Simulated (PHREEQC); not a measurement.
3.1 g of hydrous ferric oxide (600 m²/g; 0.2 weak and 0.005 strong sites per Fe, Dzombak-Morel constants, diffuse double layer) in 1 kg of water with 0.005 mol/kgw of an inert sodium salt and 0.0021 mol/kgw BaCl2 and 4.9e-05 mol/kgw H3BO3, at 25 °C; the pH is set by adding NaOH or the inert anion's acid. Oxygen is held at 0.21 atm. No CO2 enters from the air. Nothing may precipitate in this run.

Base run: PHREEQC, ion-association model, wateq4f.dat. Each further column changes one thing. The table gives Ba sorbed (%).

```
pH      base  no electrostatic term (-no_edl)  background salt from 0.005 to 0.0005 mol/kgw  oxide from 3.1 to 16 g/kgw  0.0018 mol/kgw ZnSO4 added
-----  -----  -------------------------------  --------------------------------------------  --------------------------  --------------------------
4        0.0                              1.3                                           0.0                         0.0                         0.0
4.67     0.0                              3.9                                           0.0                         0.0                         0.0
5.33     0.0                              [?]                                           0.0                         [?]                         0.0
6.67     3.2                              8.2                                           3.1                        15.3                         0.0
7.33     7.4                              8.5                                           7.4                        36.1                         [?]
8        9.5                             10.2                                           9.6                        46.2                         0.8
8.67    24.3                             15.2                                          25.4                        75.3                         [?]
9.33    65.1                             21.1                                          67.0                         [?]                        26.4
10.67   99.4                             23.6                                           [?]                       100.0                        71.7
11.33   99.9                             21.3                                         100.0                       100.0                        89.9
12     100.0                              [?]                                         100.0                       100.0                        99.3
```

**Question.** Complete the blanks.

**Answer.** 
- 5.33, no electrostatic term (-no_edl): 6.6
- 5.33, oxide from 3.1 to 16 g/kgw: 0.3
- 7.33, 0.0018 mol/kgw ZnSO4 added: 0.2
- 8.67, 0.0018 mol/kgw ZnSO4 added: 5.9
- 9.33, oxide from 3.1 to 16 g/kgw: 97.5
- 10.67, background salt from 0.005 to 0.0005 mol/kgw: 99.5
- 12, no electrostatic term (-no_edl): 17.4

 In at least one series the solution becomes supersaturated in solids that the run did not let form, among them Barite, Zn(OH)2-e, Zn5(OH)8Cl2.
